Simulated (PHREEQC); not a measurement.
Part of a PHREEQC output (ion-association model, phreeqc.dat) (species under 1e-09 mol/kgw left out):

```
Initial solution 1.

-----------------------------Solution composition------------------------------

	Elements           Molality       Moles

	F                 8.900e-04   8.900e-04
	Na                3.600e-02   3.600e-02
	P                 3.600e-02   3.600e-02
	Si                6.800e-05   6.800e-05

----------------------------Description of solution----------------------------

                                       pH  =   3.826      Charge balance
                                       pe  =   4.000
    Specific Conductance (µS/cm,  20°C)  = 2381
                        Density (g/cm³)  =   1.00138
                               Volume (L)  =   1.00296
                        Activity of water  =   0.999
                 Ionic strength (mol/kgw)  =   3.618e-02
                       Mass of water (kg)  =   1.000e+00
                 Total alkalinity (eq/kg)  =  -8.900e-04
                       Temperature (°C)  =  20.00
                  Electrical balance (eq)  =   2.905e-16
 Percent error, 100*(Cat-|An|)/(Cat+|An|)  =   0.00
                               Iterations  =  10
                                  Total H  = 1.110856e+02
                                  Total O  = 5.565049e+01

----------------------------Distribution of species----------------------------

                                               Log       Log       Log    mole V
   Species          Molality    Activity  Molality  Activity     Gamma  cm³/mol

   H+              1.721e-04   1.493e-04    -3.764    -3.826    -0.062      0.00
   H2O             5.551e+01   9.988e-01     1.744    -0.001     0.000     18.05
F             8.900e-04
   F-              7.511e-04   6.262e-04    -3.124    -3.203    -0.079     -1.24
   HF              1.272e-04   1.283e-04    -3.895    -3.892     0.004     12.26
   NaF             1.085e-05   1.094e-05    -4.964    -4.961     0.004      7.06
   HF2-            3.517e-07   2.957e-07    -6.454    -6.529    -0.075     21.95
   SiF6-2          9.820e-09   4.997e-09    -8.008    -8.301    -0.293     42.80
Na            3.600e-02
   Na+             3.599e-02   3.037e-02    -1.444    -1.518    -0.074     -1.53
   NaF             1.085e-05   1.094e-05    -4.964    -4.961     0.004      7.06
   NaHPO4-         8.460e-07   7.168e-07    -6.073    -6.145    -0.072     36.06
P             3.600e-02
   H2PO4-          3.536e-02   2.996e-02    -1.451    -1.523    -0.072     33.50
   H3PO4           6.149e-04   6.200e-04    -3.211    -3.208     0.004     47.12
   HPO4-2          2.379e-05   1.211e-05    -4.624    -4.917    -0.293      7.43
   NaHPO4-         8.460e-07   7.168e-07    -6.073    -6.145    -0.072     36.06
Si            6.800e-05
   H4SiO4          6.799e-05   6.856e-05    -4.168    -4.164     0.004     52.53
   SiF6-2          9.820e-09   4.997e-09    -8.008    -8.301    -0.293     42.80

------------------------------Saturation indices-------------------------------

  Phase               SI** log IAP   log K(293 K,   1 atm)

  Chalcedony       -0.55     -4.16   -3.61  SiO2
  H2(g)           -15.69    -18.78   -3.09  H2
  H2O(g)           -1.63     -0.00    1.63  H2O
  O2(g)           -53.61    -56.46   -2.85  O2
  Quartz           -0.11     -4.16   -4.06  SiO2
  SiO2(a)          -1.41     -4.16   -2.75  SiO2

**For a gas, SI = log10(fugacity). Fugacity = pressure * phi / 1 atm.
  For ideal gases, phi = 1.
```

**Question.** What share of the F does its main species hold, and what mean charge does dissolved F carry?

**Answer.** F- holds 84 % of the F; over all its species the charge per F is -0.84.

This is a speciation only: nothing precipitates in the calculation. Complexes and solids missing from the database can't appear. SiF6-2 is the database's only silicon fluoride. Rows of some solids may be left out of the saturation table. The pe isn't typed and stays at its default of 4, so the indices of metals, sulfur and redox gases mean little.
